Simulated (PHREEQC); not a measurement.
0.048 g of hydrous ferric oxide (600 m²/g; 0.2 weak and 0.005 strong sites per Fe, Dzombak-Morel constants, diffuse double layer) in 1 kg of water with 0.05 mol/kgw of an inert sodium salt and 3.7e-05 mol/kgw NaAsO2, at 25 °C; the pH is set by adding NaOH or the inert anion's acid. The system is closed to oxygen. CO2 from the air is kept out. Precipitation was switched off in this run.

All values are PHREEQC results (ion-association model, wateq4f.dat), not measurements.

```json
[
 {"pH": "4", "As sorbed (%)": "75.0", "surface charge σ (C/m²)": "0.237", "surface potential ψ (mV)": "149"},
 {"pH": "4.5", "As sorbed (%)": "84.1", "surface charge σ (C/m²)": "0.195", "surface potential ψ (mV)": "139"},
 {"pH": "5", "As sorbed (%)": "88.8", "surface charge σ (C/m²)": "0.151", "surface potential ψ (mV)": "126"},
 {"pH": "5.5", "As sorbed (%)": "91.2", "surface charge σ (C/m²)": "0.111", "surface potential ψ (mV)": "111"},
 {"pH": "6", "As sorbed (%)": "92.4", "surface charge σ (C/m²)": "0.078", "surface potential ψ (mV)": "93"},
 {"pH": "6.5", "As sorbed (%)": "93.1", "surface charge σ (C/m²)": "0.052", "surface potential ψ (mV)": "74"},
 {"pH": "7", "As sorbed (%)": "93.4", "surface charge σ (C/m²)": "0.031", "surface potential ψ (mV)": "52"},
 {"pH": "7.5", "As sorbed (%)": "93.4", "surface charge σ (C/m²)": "0.016", "surface potential ψ (mV)": "29"},
 {"pH": "8", "As sorbed (%)": "93.1", "surface charge σ (C/m²)": "0.003", "surface potential ψ (mV)": "5"},
 {"pH": "8.5", "As sorbed (%)": "92.0", "surface charge σ (C/m²)": "-0.010", "surface potential ψ (mV)": "-19"},
 {"pH": "9", "As sorbed (%)": "88.7", "surface charge σ (C/m²)": "-0.024", "surface potential ψ (mV)": "-42"},
 {"pH": "9.5", "As sorbed (%)": "79.8", "surface charge σ (C/m²)": "-0.043", "surface potential ψ (mV)": "-65"},
 {"pH": "10", "As sorbed (%)": "61.1", "surface charge σ (C/m²)": "-0.069", "surface potential ψ (mV)": "-87"}
]
```

Complexes and solids missing from the database can't appear.
